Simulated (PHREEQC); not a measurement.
Model water analysis in mg/kgw, 25 °C, pH 7.79: Na 4110; K 174; Ca 172; Mg 448; Cl 6940; S(6) as SO4 911; Alkalinity as HCO3 382; Fe(2) 42.6; Sr 364; Ba 2.75.

Valence states are taken as typed.

Equilibrium calculation in PHREEQC: ion-association model, phreeqc.dat.

Precipitation was switched off in this run.

### Question
What activity of water does the model give?

### Answer
activity of water 0.993.

### Question
In which forms is S present?

### Answer
SO4-2 60 %, MgSO4 19 %, NaSO4- 14 %, SrSO4 3.3 %, CaSO4 3.2 % of the S.

The solution is supersaturated, for example in Siderite, Barite, so a real one may precipitate; this is no full list. Species that the database lacks are ignored.
